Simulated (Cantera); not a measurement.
Cantera with NASA thermochemical tables; ideal gases at 1 bar, condensed phases pure. Values are per mole of reaction as written; species without (g) are pure solids or liquids, kept so even where they would boil at 1 bar.

2 N(g) + ZrO2(g) ⇌ Zr + 2 NO(g)

| T (K) | ΔH° (kJ) | ΔS° (J/K) | ΔG° (kJ) | log10 K |
|---|---|---|---|---|
| 2223 | (withheld) | (withheld) | (withheld) | (withheld) |
| 2273 | -447.2 | -107.6 | -202.5 | 4.65 |
| 2323 | (withheld) | (withheld) | (withheld) | (withheld) |
| 2373 | -445.5 | -106.9 | -191.8 | 4.22 |
| 2423 | -444.7 | -106.6 | -186.5 | 4.02 |
| 2473 | -443.8 | -106.2 | -181.2 | 3.83 |
| 2523 | (withheld) | (withheld) | (withheld) | (withheld) |
| 2573 | -442.2 | -105.5 | -170.6 | 3.46 |
| 2623 | -441.3 | -105.2 | -165.3 | 3.29 |

### Question
What belongs in the gaps?

### Answer

- 2223, ΔH° (kJ): -448.0
- 2223, ΔS° (J/K): -108.0
- 2223, ΔG° (kJ): -207.9
- 2223, log10 K: 4.89
- 2323, ΔH° (kJ): -446.4
- 2323, ΔS° (J/K): -107.3
- 2323, ΔG° (kJ): -197.2
- 2323, log10 K: 4.43
- 2523, ΔH° (kJ): -443.0
- 2523, ΔS° (J/K): -105.9
- 2523, ΔG° (kJ): -175.9
- 2523, log10 K: 3.64
